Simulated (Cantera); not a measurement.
A closed system holds: 1 mol SiF4, 0.041 mol C3H8, a varied amount of H2, equilibrated at 133 Pa.

Method: chemical equilibrium by Gibbs-energy minimisation in Cantera with the NASA 1993 tables (ideal gas, pure condensed phases). Candidate condensed phases: C, C6H6, C7H8, C8H18, Si, SiC; 113 gas species. The tables' values for SiF2, SiF3 are old estimates. The numbers say what is thermodynamically allowed, not how fast it happens.

Stable condensed phases, one row left out:

```
T in K \ n(H2) in mol
          17  21  26  33  41  51  64  80 100
   1425    A   A   A   A   A   B   B   B   B
   1375    A   A   A   A   A   A   A   B   B
   1275    A   A   A   A   A   A   A   A   A
   1225    A   A   A   A   A   A   A   A   A
   1175    A   A   A   A   A   A   A   A   A
   1125    A   A   A   A   A   A   A   A   A
   1075    A   A   A   A   A   A   A   A   A
   1025    A   A   A   A   A   A   A   A   A
```

A: C + SiC; B: SiC.

Question: Give the row for 1325 K.

Answer: 17: C + SiC; 21: C + SiC; 26: C + SiC; 33: C + SiC; 41: C + SiC; 51: C + SiC; 64: C + SiC; 80: C + SiC; 100: SiC.
